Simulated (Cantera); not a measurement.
What does this Cantera script print?

```python
import numpy as np
import cantera as ct

gas_names = """
    O3 CL
""".split()
cond_names = """
    PbCL2(s) PbCL2(L) PbO(rd) PbO(yw) PbO(L)
""".split()


# ... load() reads the species with a 1 bar reference pressure and builds the phases ...
species = {s.name: s for s in load("nasa_gas.yaml", gas_names) + load("nasa_condensed.yaml", cond_names)}
# Each term lists the table entries of one substance; the one whose range holds T is used.
reactions = {
    'O3(g) + 3 PbCl2 = 3 PbO + 6 Cl(g)':
        [(-1, ['O3']), (-3, ['PbCL2(s)', 'PbCL2(L)']), (3, ['PbO(rd)', 'PbO(yw)', 'PbO(L)']), (6, ['CL'])],
}


def pick(names, T):
    return next(species[n] for n in names if species[n].thermo.min_temp <= T <= species[n].thermo.max_temp)


results = []
for label, terms in reactions.items():
    print(label)
    print("     T/K   dH/kJ  dS/(J/K)   dG/kJ   log10 K")
    for T in [300, 498, 598, 698, 798, 898, 998, 1098, 1198, 1298, 1398, 1498]:
        used = [(nu, pick(names, T)) for nu, names in terms]
        dH = sum(nu * s.thermo.h(T) for nu, s in used) / 1e6
        dS = sum(nu * s.thermo.s(T) for nu, s in used) / 1e3
        dG = dH - T * dS / 1e3
        logK = -dG * 1e6 / (ct.gas_constant * T * np.log(10))
        results.append((label, T, dH, dS, dG, logK, [s.name for _, s in used]))
        print(f"{T:8g} {dH:8.1f} {dS:8.1f} {dG:8.1f} {logK:8.2f}")
```

Output:

```
O3(g) + 3 PbCl2 = 3 PbO + 6 Cl(g)
     T/K   dH/kJ  dS/(J/K)   dG/kJ   log10 K
     300   1006.0    543.1    843.1  -146.79
     498   1006.1    543.5    735.5   -77.15
     598   1005.9    543.1    681.2   -59.50
     698   1005.1    541.8    626.9   -46.91
     798    936.6    453.3    574.9   -37.63
     898    927.9    443.0    530.1   -30.83
     998    919.4    434.0    486.2   -25.45
    1098    911.2    426.2    443.2   -21.09
    1198    980.5    485.9    398.4   -17.37
    1298    974.1    480.7    350.1   -14.09
    1398    967.5    475.9    302.2   -11.29
    1498    960.8    471.2    254.9    -8.89
```

Source: NASA polynomial tables (part measured, part estimated), evaluated in Cantera. Condensed species are held in their standard states even where they would react or evaporate.
